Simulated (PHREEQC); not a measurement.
Part of a PHREEQC output (ion-association model, wateq4f.dat) (species under 1e-09 mol/kgw left out):

```
Initial solution 1.

-----------------------------Solution composition------------------------------

	Elements           Molality       Moles

	Cl                5.896e-02   5.896e-02
	K                 9.600e-04   9.600e-04
	Ni                4.000e-04   4.000e-04
	S(6)              4.000e-04   4.000e-04

----------------------------Description of solution----------------------------

                                       pH  =   1.311      Charge balance
                                       pe  =   4.000
                        Activity of water  =   0.998
                 Ionic strength (mol/kgw)  =   5.992e-02
                       Mass of water (kg)  =   1.000e+00
                 Total alkalinity (eq/kg)  =  -5.800e-02
                       Temperature (°C)  =  25.00
                  Electrical balance (eq)  =  -3.513e-17
 Percent error, 100*(Cat-|An|)/(Cat+|An|)  =  -0.00
                               Iterations  =   9
                                  Total H  = 1.110704e+02
                                  Total O  = 5.550782e+01

----------------------------Distribution of species----------------------------

                                               Log       Log       Log    mole V
   Species          Molality    Activity  Molality  Activity     Gamma  cm³/mol

   H+              5.771e-02   4.885e-02    -1.239    -1.311    -0.072      0.00
   H2O             5.551e+01   9.980e-01     1.744    -0.001     0.000     18.07
Cl            5.896e-02
   Cl-             5.893e-02   4.719e-02    -1.230    -1.326    -0.097     (0)
   NiCl+           2.348e-05   1.904e-05    -4.629    -4.720    -0.091     (0)
   NiCl2           3.217e-06   3.261e-06    -5.493    -5.487     0.006     (0)
K             9.600e-04
   K+              9.597e-04   7.684e-04    -3.018    -3.114    -0.097     (0)
   KSO4-           3.224e-07   2.638e-07    -6.492    -6.579    -0.087     (0)
Ni            4.000e-04
   Ni+2            3.718e-04   1.606e-04    -3.430    -3.794    -0.365     (0)
   NiCl+           2.348e-05   1.904e-05    -4.629    -4.720    -0.091     (0)
   NiCl2           3.217e-06   3.261e-06    -5.493    -5.487     0.006     (0)
   NiSO4           1.509e-06   1.530e-06    -5.821    -5.815     0.006     (0)
S(6)          4.000e-04
   HSO4-           2.866e-04   2.321e-04    -3.543    -3.634    -0.092     (0)
   SO4-2           1.116e-04   4.886e-05    -3.952    -4.311    -0.359     (0)
   NiSO4           1.509e-06   1.530e-06    -5.821    -5.815     0.006     (0)
   KSO4-           3.224e-07   2.638e-07    -6.492    -6.579    -0.087     (0)

------------------------------Saturation indices-------------------------------

  Phase               SI** log IAP   log K(298 K,   1 atm)

  Bunsenite       -13.62     -1.17   12.45  NiO
  H2(g)           -10.62    -13.77   -3.15  H2
  H2O(g)           -1.51     -0.00    1.51  H2O
  Morenosite       -5.75     -8.11   -2.36  NiSO4:7H2O
  Ni(OH)2         -11.97     -1.17   10.80  Ni(OH)2
  Ni4(OH)6SO4     -43.63    -11.63   32.00  Ni4(OH)6SO4
  O2(g)           -61.94    -64.84   -2.89  O2
  Retgersite       -6.07     -8.11   -2.04  NiSO4:6H2O

**For a gas, SI = log10(fugacity). Fugacity = pressure * phi / 1 atm.
  For ideal gases, phi = 1.
```

Question: What share of the S does its main species hold, and what mean charge does dissolved S carry?

Answer: HSO4- holds 72 % of the S; over all its species the charge per S is -1.28.

No solid was allowed to form. Complexes and solids missing from the database can't appear. Rows of some solids may be left out of the saturation table. The pe isn't typed and stays at its default of 4, so the indices of metals, sulfur and redox gases mean little.
